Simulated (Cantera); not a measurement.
A perfectly stirred reactor is fed with C2H4 : O2 : N2 = 1 : 4.17 : 15.7 (molar parts), equivalence ratio 0.72, at 7.11 atm; it is adiabatic with a 350 K inlet, and is followed from long to short residence time, starting on the burning branch (τ in s: 0.023, 0.012, 0.0065, 0.0035, 0.0019, 0.00099, 0.00053, 0.00028, 0.00015, 8.1e-05, 4.3e-05, 2.3e-05).

Detailed kinetics in Cantera: GRI-Mech 3.0 (53 species, 325 reactions). GRI-Mech 3.0 was tuned for natural gas; its chemistry of ethylene as a main component is partial and can be far from experiment.

x: mole fraction; the columns are a selection and need not sum to one.

```json
[
 {"τ (s)": "0.023", "T (K)": "2078", "x C2H4": "3.04e-6", "x O2": "0.0558", "x NO2": "(withheld)", "x N2O": "8.87e-7", "x CH3": "1.91e-7"},
 {"τ (s)": "0.012", "T (K)": "2075", "x C2H4": "5.25e-6", "x O2": "0.0560", "x NO2": "(withheld)", "x N2O": "1.03e-6", "x CH3": "3.45e-7"},
 {"τ (s)": "0.0065", "T (K)": "2072", "x C2H4": "8.46e-6", "x O2": "0.0561", "x NO2": "(withheld)", "x N2O": "1.23e-6", "x CH3": "5.89e-7"},
 {"τ (s)": "0.0035", "T (K)": "2066", "x C2H4": "1.32e-5", "x O2": "0.0563", "x NO2": "(withheld)", "x N2O": "1.49e-6", "x CH3": "9.88e-7"},
 {"τ (s)": "0.0019", "T (K)": "2057", "x C2H4": "2.01e-5", "x O2": "0.0566", "x NO2": "(withheld)", "x N2O": "1.78e-6", "x CH3": "1.62e-6"},
 {"τ (s)": "0.00099", "T (K)": "2044", "x C2H4": "3.08e-5", "x O2": "0.0571", "x NO2": "(withheld)", "x N2O": "2.04e-6", "x CH3": "2.69e-6"},
 {"τ (s)": "0.00053", "T (K)": "2027", "x C2H4": "4.61e-5", "x O2": "0.0579", "x NO2": "(withheld)", "x N2O": "2.17e-6", "x CH3": "4.35e-6"},
 {"τ (s)": "0.00028", "T (K)": "2001", "x C2H4": "7.00e-5", "x O2": "0.0590", "x NO2": "(withheld)", "x N2O": "2.15e-6", "x CH3": "7.07e-6"},
 {"τ (s)": "0.00015", "T (K)": "1967", "x C2H4": "0.000107", "x O2": "0.0606", "x NO2": "(withheld)", "x N2O": "2.02e-6", "x CH3": "1.14e-5"},
 {"τ (s)": "8.1e-5", "T (K)": "1922", "x C2H4": "0.000171", "x O2": "0.0630", "x NO2": "(withheld)", "x N2O": "1.81e-6", "x CH3": "1.88e-5"},
 {"τ (s)": "4.3e-5", "T (K)": "1857", "x C2H4": "0.000299", "x O2": "0.0669", "x NO2": "(withheld)", "x N2O": "1.55e-6", "x CH3": "3.29e-5"},
 {"τ (s)": "2.3e-5", "T (K)": "1752", "x C2H4": "0.000666", "x O2": "0.0746", "x NO2": "(withheld)", "x N2O": "1.16e-6", "x CH3": "6.79e-5"}
]
```

### Question
What belongs in the gaps?

### Answer

- 0.023, x NO2: 6.96e-7
- 0.012, x NO2: 5.17e-7
- 0.0065, x NO2: 4.23e-7
- 0.0035, x NO2: 3.67e-7
- 0.0019, x NO2: 3.25e-7
- 0.00099, x NO2: 2.79e-7
- 0.00053, x NO2: 2.29e-7
- 0.00028, x NO2: 1.79e-7
- 0.00015, x NO2: 1.36e-7
- 8.1e-5, x NO2: 1.02e-7
- 4.3e-5, x NO2: 7.13e-8
- 2.3e-5, x NO2: 3.96e-8
